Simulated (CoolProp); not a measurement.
A single-stage vapour-compression cycle with the fluid: evaporating at 230.15 K (dew point), condensing at 270.15 K (bubble point), superheat 2 K, subcooling 0 K, compressor efficiency 0.65, no pressure losses. The same conditions are run with several fluids, on thermodynamics alone (safety and materials aside).

Values from CoolProp's reference Helmholtz-energy equation of state of each fluid (vinyl chloride: Thol 2022; R1234ze(E): Thol 2016; sulfur dioxide: Gao 2016; R404A: Lemmon 2003; R13: Platzer 1990; CHF3 (R23): Penoncello 2003). The equations of Platzer and Polt are older, rougher fits. Blends and air are pseudo-pure fits.

Task: Rank vinyl chloride, R1234ze(E), sulfur dioxide, R404A, R13, CHF3 (R23) by cooling COP, highest first.

Result: vinyl chloride (3.25), R1234ze(E) (3.18), sulfur dioxide (3.12), R404A (3.02), CHF3 (R23) (2.77), R13 (2.73)

```tsv
fluid	pressure ratio	discharge temperature (K)	refrigerating effect (kJ/kg)	volumetric capacity (kJ/m³)
vinyl chloride	6.06	350.8	321	269
R1234ze(E)	6.20	296.5	159	299
sulfur dioxide	7.62	416.0	364	220
R404A	4.86	299.2	147	894
R13	3.37	297.8	86.0	2890
CHF3 (R23)	3.64	317.2	144	3810
```
